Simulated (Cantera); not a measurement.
Charge: 1 mol SiCl₄, 0.035 mol C₂H₂, a varied amount of H₂, held at 1.30 mbar.

These are equilibrium values from Cantera (NASA tables, ideal gas, pure condensed phases), not measurements of a reactor. Candidate condensed phases: C, C₆H₆, C₇H₈, C₈H₁₈, Si, SiC; 109 gas species. Mutual solubility and eutectic melting of coexisting phases are not modelled. The tables' values for SiCl₃ are old estimates. Equilibrium is a limit: real reactors are often held back by kinetics, nucleation or transport.

**Question.** What condenses at these points (T in °C, n(H₂) in mol): (627, 510); (1827, 22); (1377, 150); (1827, 270); (1527, 380); (1527, 30)?

**Answer.** 
```
T (°C)  n(H₂) in mol  condensed phases  Si condensed (%)
------  ------------  ----------------  ----------------
627              510          Si + SiC              71.8
1827              22               SiC               3.0
1377             150          Si + SiC              67.7
1827             270          gas only               0.0
1527             380               SiC               6.2
1527              30          Si + SiC              19.0
```
